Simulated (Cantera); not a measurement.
Charge: 1 mol CuO, 1.3 mol C, 0.54 mol N₂, 0.82 mol CO, equilibrated at 825 °C and 0.0100 bar.

These are equilibrium values from Cantera (NASA tables, ideal gas, pure condensed phases), not measurements of a reactor. Candidate condensed phases: C, Cu, CuO, Cu₂O; 27 gas species. The numbers say what is thermodynamically allowed, not how fast it happens.

Base state: CO 0.771, N₂ 0.229, CO₂ 0.000542 (mole fractions); condensed: C(graphite) + Cu(s).

Problem. What changes in the equilibrium state with this change: CuO replaced by SiO₂?

Solution. 
```csv
species,before,after
CO,0.771,0.602
N₂,0.229,0.397
CO₂,0.000542,0.000331
"C(graphite), mol",0.301,1.30
"Cu(s), mol",1.00,0
"SiO₂(β-quartz), mol",0,1.00
```
Further candidate phases: Si, SiC, SiO₂, Si₂N₂O, Si₃N₄.
